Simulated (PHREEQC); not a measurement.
PHREEQC input (ion-association model, phreeqc.dat):

```
SOLUTION 1
  temp 33
  units mmol/kgw
  pH 7 charge
  K 8.7
END
```

Output (species under 1e-10 mol/kgw left out):

```
Initial solution 1.

-----------------------------Solution composition------------------------------

	Elements           Molality       Moles

	K                 8.700e-03   8.700e-03

----------------------------Description of solution----------------------------

                                       pH  =  11.636      Charge balance
                                       pe  =   4.000
    Specific Conductance (µS/cm,  33°C)  = 2624
                        Density (g/cm³)  =   0.99514
                               Volume (L)  =   1.00538
                        Activity of water  =   1.000
                 Ionic strength (mol/kgw)  =   8.700e-03
                       Mass of water (kg)  =   1.000e+00
                 Total alkalinity (eq/kg)  =   8.700e-03
                       Temperature (°C)  =  33.00
                  Electrical balance (eq)  =  -7.728e-12
 Percent error, 100*(Cat-|An|)/(Cat+|An|)  =  -0.00
                               Iterations  =   7
                                  Total H  = 1.110211e+02
                                  Total O  = 5.551492e+01

----------------------------Distribution of species----------------------------

                                               Log       Log       Log    mole V
   Species          Molality    Activity  Molality  Activity     Gamma  cm³/mol

   OH-             8.700e-03   7.870e-03    -2.060    -2.104    -0.044     -3.81
   H2O             5.551e+01   9.997e-01     1.744    -0.000     0.000     18.11
K             8.700e-03
   K+              8.700e-03   7.872e-03    -2.060    -2.104    -0.043      9.29

------------------------------Saturation indices-------------------------------

  Phase               SI** log IAP   log K(306 K,   1 atm)

  H2(g)           -31.34    -34.46   -3.12  H2
  H2O(g)           -1.30     -0.00    1.30  H2O
  O2(g)           -18.01    -20.95   -2.95  O2

**For a gas, SI = log10(fugacity). Fugacity = pressure * phi / 1 atm.
  For ideal gases, phi = 1.
```

This is a speciation only: nothing precipitates in the calculation. Rows of some solids may be left out of the saturation table. The pe isn't typed and stays at its default of 4, so the indices of metals, sulfur and redox gases mean little. Solids whose constants lack an enthalpy keep their 25 °C log K in the table.
